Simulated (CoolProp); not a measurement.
A simple Rankine cycle with R1234yf: condensing at 304.15 K, boiler at 2.5 MPa, turbine inlet 392.8 K, turbine efficiency 0.9, pump efficiency 0.6, no recuperator. Each further row changes one setting.

The numbers come from the reference Helmholtz-energy equation of state, Lemmon 2022 in CoolProp.

| case | thermal efficiency (%) | net work (kJ/kg) | heat in (kJ/kg) | turbine exit temperature (K) | volume ratio over the turbine |
|---|---|---|---|---|---|
| as stated | 9.5 | 20.4 | 214 | 354.4 | 3.30 |
| condensing temperature 296.15 K | (withheld) | 24.8 | 225 | 348.1 | 4.12 |
| boiler pressure 1.75 MPa | (withheld) | (withheld) | 224 | (withheld) | (withheld) |
| turbine efficiency 0.8 | 8.3 | 17.9 | 214 | 356.8 | 3.34 |

Question: Fill in the missing entries.

Answer: 
- condensing temperature 296.15 K, thermal efficiency (%): 11.0
- boiler pressure 1.75 MPa, thermal efficiency (%): 6.9
- boiler pressure 1.75 MPa, net work (kJ/kg): 15.5
- boiler pressure 1.75 MPa, turbine exit temperature (K): 368.4
- boiler pressure 1.75 MPa, volume ratio over the turbine: 2.21
